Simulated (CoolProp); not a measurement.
The fluid at 319.45 K and 13.3 MPa is compressed adiabatically to 69.7 MPa with isentropic efficiency 0.75. The same conditions are run with several fluids, on thermodynamics alone (safety and materials aside).

Values from CoolProp's reference Helmholtz-energy equation of state of each fluid (CHF3 (R23): Penoncello 2003; oxygen: Schmidt 1985; normal hydrogen: Leachman 2009).

Q: Rank CHF3 (R23), oxygen, normal hydrogen by work (kJ/kg), highest first.

A: normal hydrogen (4320), oxygen (258), CHF3 (R23) (72.8)

| fluid | final temperature (K) | final density (kg/m³) |
|---|---|---|
| CHF3 (R23) | 381.1 | 1100 |
| oxygen | 566.5 | 373 |
| normal hydrogen | 583.4 | 23.5 |

Above 300 K oxygen's equation is extrapolated.
